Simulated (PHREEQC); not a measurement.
Predominance of As at 25 °C: total As 0.0005 mol/kgw, in an inert sodium salt; pH is set by adding NaOH or an inert acid, and the ionic strength runs from 0.011 to 0.15 mol/kgw over the map. No CO2 enters from the air. The second axis is pe, inside the stability field of water, with full redox equilibrium. Solids allowed: Arsenolite, As_native. Others were left out.  Each point names the form that holds most of the As.

Equilibrium calculation in PHREEQC: ion-association model, wateq4f.dat.

Question: At pe = -5.5, how does the predominant form change with pH (grid from 6 to 13, step 1)?

Answer: As_native (solid) at pH 6 to 8; H3AsO3 (aq) at pH 9; H2AsO3- at pH 10; HAsO4-2 at pH 11; AsO4-3 at pH 12 to 13.

Question: At pe = 14, how does the predominant form change with pH (grid from 1 to 6, step 1)?

Answer: H3AsO4 (aq) at pH 1 to 2; H2AsO4- at pH 3 to 6.

Phases and species missing from the database can't appear, and slow reactions may keep a real system off this map.
